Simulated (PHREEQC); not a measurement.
Solution (55 °C): 130 mmol/kgw H2SO4, 0.085 mmol/kgw K2SO4 and 0.55 mmol/kgw KH2PO4. It is in equilibrium with CO2 at log p = -2 (atm). Otherwise closed; pH follows from the charge balance.

Model: ion-association model, wateq4f.dat, run in PHREEQC.

Each row changes one thing in this solution. No solid was allowed to form.

```csv
case,pH,ionic strength (mol/kgw),SO4-2 (mol/kgw),K+ (mol/kgw),H3PO4 (mol/kgw),H2PO4- (mol/kgw)
as made,0.94,0.155,0.0126,0.000692,0.000519,3.10e-5
K2SO4 left out,0.94,0.155,0.0126,0.000528,0.000519,3.10e-5
0.012 mol/kgw RbCl added,0.95,0.168,0.0128,0.000692,0.000519,3.13e-5
KH2PO4 from 0.00055 to 0.000605 mol/kgw,0.94,0.155,0.0126,0.000744,0.000571,3.41e-5
K2SO4 replaced by (NH4)2SO4 at the same molality,0.94,0.155,0.0126,0.000528,0.000519,3.10e-5
KH2PO4 from 0.00055 to 0.000495 mol/kgw,0.94,0.155,0.0126,0.000639,0.000467,2.79e-5
K2SO4 from 8.5e-05 to 0.00017 mol/kgw,0.94,0.155,0.0126,0.000855,0.000519,3.10e-5
temperature from 55 to 20 °C,0.91,0.178,0.0237,0.000689,0.000509,4.12e-5
```

H3PO4, which wateq4f.dat lacks, is added to it with the constant of phreeqc.dat. Away from 25 °C the constants follow the database's enthalpies or fits; those with neither stay at their 25 °C values.
